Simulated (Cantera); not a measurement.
An adiabatic, constant-pressure homogeneous reactor starts with CH₄ : H₂ : O₂ : N₂ : CO₂ = 1 : 1.4 : 7.11 : 26.7 : 0.44 (molar parts), equivalence ratio 0.38, at 1225 K and 3000000 Pa.

Computed with Cantera and GRI-Mech 3.0 (53 species, 325 reactions). The pressure lies above the range GRI-Mech 3.0 was tuned for (to about 10 atm).

One state of this run: T (K) = 2059; x CH₄ = <1e-12; x H₂ = 2.22e-5; x O₂ = 0.119; x CH₂O = <1e-12; x H₂O₂ = 3.99e-7; x CO = 4.52e-5; x HCN = <1e-12. x: mole fraction; the columns are a selection and need not sum to one.

Problem. Which value of t (s) does it belong to?
(A) 0.000107
(B) 0.386
(C) 3.22e-6
(D) 3.34e-5

Solution. B, 0.386
